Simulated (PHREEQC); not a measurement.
Part of a PHREEQC output (Pitzer model, pitzer.dat) (species under 1e-09 mol/kgw left out):

```
Initial solution 1.

-----------------------------Solution composition------------------------------

	Elements           Molality       Moles

	Br                5.100e-01   5.100e-01
	Cl                2.400e+00   2.400e+00
	K                 2.910e+00   2.910e+00
	S(6)              1.100e+00   1.100e+00

----------------------------Description of solution----------------------------

                                       pH  =  -0.472      Charge balance
                                       pe  =   4.000
    Specific Conductance (µS/cm,  25°C)  = 361078
                        Density (g/cm³)  =   1.18091
                               Volume (L)  =   1.14108
                        Activity of water  =   0.855
                 Ionic strength (mol/kgw)  =   4.201e+00
                       Mass of water (kg)  =   1.000e+00
                 Total alkalinity (eq/kg)  =  -2.200e+00
                       Temperature (°C)  =  25.00
                  Electrical balance (eq)  =  -5.308e-09
 Percent error, 100*(Cat-|An|)/(Cat+|An|)  =  -0.00
                               Iterations  =  19
                         Gamma iterations  =   5
                      Osmotic coefficient  =   1.06919
                         Density of water  =   0.99704
                                  Total H  = 1.132124e+02
                                  Total O  = 5.990622e+01

----------------------------Distribution of species----------------------------

                                                    MacInnes  MacInnes
                                MacInnes       Log       Log       Log    mole V
   Species          Molality    Activity  Molality  Activity     Gamma  cm³/mol

   H+              1.195e+00   2.963e+00     0.078     0.472     0.394      0.00
   H2O             5.551e+01   8.553e-01     1.744    -0.068     0.000     18.07
Br            5.100e-01
   Br-             5.100e-01   3.255e-01    -0.292    -0.487    -0.195     26.03
Cl            2.400e+00
   Cl-             2.400e+00   1.393e+00     0.380     0.144    -0.236     19.80
K             2.910e+00
   K+              2.910e+00   1.914e+00     0.464     0.282    -0.182     11.34
S(6)          1.100e+00
   HSO4-           1.005e+00   4.588e-01     0.002    -0.338    -0.340     41.82
   SO4-2           9.548e-02   1.625e-03    -1.020    -2.789    -1.769     24.40

------------------------------Saturation indices-------------------------------

  Phase               SI** log IAP   log K(298 K,   1 atm)

  Arcanite         -0.35     -2.23   -1.88  K2SO4
  H2O(g)           -1.57     -0.07    1.50  H2O
  Misenite         -3.63    -14.44  -10.81  K8H6(SO4)7
  Sylvite          -0.48      0.43    0.90  KCl

**For a gas, SI = log10(fugacity). Fugacity = pressure * phi / 1 atm.
  For ideal gases, phi = 1.
```

Task: What share of the S does its main species hold, and what mean charge does dissolved S carry?

Result: HSO4- holds 91 % of the S; over all its species the charge per S is -1.09.

This is a speciation only: nothing precipitates in the calculation. Complexes and solids missing from the database can't appear. In brines, pH and single-ion activities rest on the MacInnes convention. Rows of some solids may be left out of the saturation table. The pe isn't typed and stays at its default of 4, so the indices of metals, sulfur and redox gases mean little.
